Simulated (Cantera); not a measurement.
# Thermodynamics of silicon carbide growth, feed SiH₄ + CH₄ + H₂

Input: 1 mol SiH₄, 2.1 mol CH₄, a varied amount of H₂, equilibrated at 9.75 Torr.

Cantera equilibrium calculation (NASA polynomials, part measured and part estimated; ideal gas, pure solids and liquids). Candidate condensed phases: C, C₆H₆, C₇H₈, C₈H₁₈, Si, SiC; 87 gas species. Rates play no part.

Stable condensed phases:

```
T in K \ n(H₂) in mol
          32  42  54  70  90 120 150 190 250 320
   2350    A   A   A   A   A   A   A   B   B   B
   2200    C   C   C   C   C   C   C   C   A   A
   2050    C   C   C   C   C   C   C   C   C   C
   1900    C   C   C   C   C   C   C   C   C   C
   1750    C   C   C   C   C   C   C   C   C   C
   1600    C   C   C   C   C   C   C   C   C   C
   1450    C   C   C   C   C   C   C   C   C   C
   1300    C   C   C   C   C   C   C   C   C   C
   1150    C   C   C   C   C   C   C   C   C   C
   1000    C   C   C   C   C   C   C   C   C   C
```

A: C; B: gas only; C: C + SiC.
